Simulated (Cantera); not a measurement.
Dilute partial oxidation

An isothermal, constant-pressure homogeneous reactor starts with C2H4 : O2 : N2 = 0.02 : 0.12 : 1 (molar parts), at 1200 K and 6.10 bar.

Model: GRI-Mech 3.0 (53 species, 325 reactions), integrated in Cantera. GRI-Mech 3.0 was tuned for natural gas; its chemistry of ethylene as a main component is partial and can be far from experiment. The temperature is held fixed by assumption; the heat of reaction is taken as removed at once.

```
t (s)      x C2H4    x O2    x C2H6      x NO       x O
--------  -------  ------  --------  --------  --------
3.00e-6    0.0175   0.105    <1e-12    <1e-12    <1e-12
1.01e-5    0.0175   0.105    <1e-12    <1e-12    <1e-12
3.39e-5    0.0175   0.105    <1e-12    <1e-12    <1e-12
0.000114   0.0175   0.105    <1e-12    <1e-12    <1e-12
0.000382   0.0175   0.105    <1e-12    <1e-12  4.19e-12
0.00128   0.00517  0.0827   1.62e-5  3.12e-10   4.86e-6
0.00431   2.78e-9  0.0617  1.38e-10   2.62e-9   7.53e-6
0.0145     <1e-12  0.0561    <1e-12   6.59e-9   2.86e-6
0.0487     <1e-12  0.0532    <1e-12   7.20e-9   3.57e-7
0.164      <1e-12  0.0527    <1e-12   7.81e-9   2.17e-8
0.549      <1e-12  0.0526    <1e-12   2.41e-8   2.22e-9
1.85       <1e-12  0.0526    <1e-12   2.61e-8   2.43e-9
6.20       <1e-12  0.0526    <1e-12   2.62e-8   2.34e-9
20.8       <1e-12  0.0526    <1e-12   2.63e-8   2.34e-9
70.0       <1e-12  0.0526    <1e-12   2.68e-8   2.34e-9
```
x: mole fraction; the columns are a selection and need not sum to one.

Equilibrium at this temperature and pressure: C2H4 <1e-12, O2 0.0526, C2H6 <1e-12, NO 0.000104, O 2.34e-9 (gas phase only).
